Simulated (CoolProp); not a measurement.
R1234ze(E) at 293.15 K and 0.294 MPa flows at 1.3 m/s in a round tube of 6 mm bore and 45 µm roughness, fully developed (64/Re and Nu = 3.66 if laminar; Colebrook and Gnielinski if turbulent). Each further row changes one setting.

Values from CoolProp's reference Helmholtz-energy equation of state, Thol 2016.

| case | Reynolds number | Darcy friction factor | pressure drop (Pa/m) | heat-transfer coefficient (W/(m² K)) | mass flow (kg/h) |
|---|---|---|---|---|---|
| as stated | 9550 | (withheld) | (withheld) | 89.8 | (withheld) |
| velocity 2.6 m/s | 19100 | (withheld) | 318 | (withheld) | 3.94 |
| diameter 12 mm | 19100 | (withheld) | (withheld) | (withheld) | 7.88 |

Question: Fill in the missing entries.

Answer: 
- as stated, Darcy friction factor: 0.0407
- as stated, pressure drop (Pa/m): 85.4
- as stated, mass flow (kg/h): 1.97
- velocity 2.6 m/s, Darcy friction factor: 0.0379
- velocity 2.6 m/s, heat-transfer coefficient (W/(m² K)): 176
- diameter 12 mm, Darcy friction factor: 0.0328
- diameter 12 mm, pressure drop (Pa/m): 34.4
- diameter 12 mm, heat-transfer coefficient (W/(m² K)): 75.8

Viscosity comes from a separate model (Bell 2016), an estimate that may be off by 10 % or more. Thermal conductivity comes from a separate model (Perkins 2011).
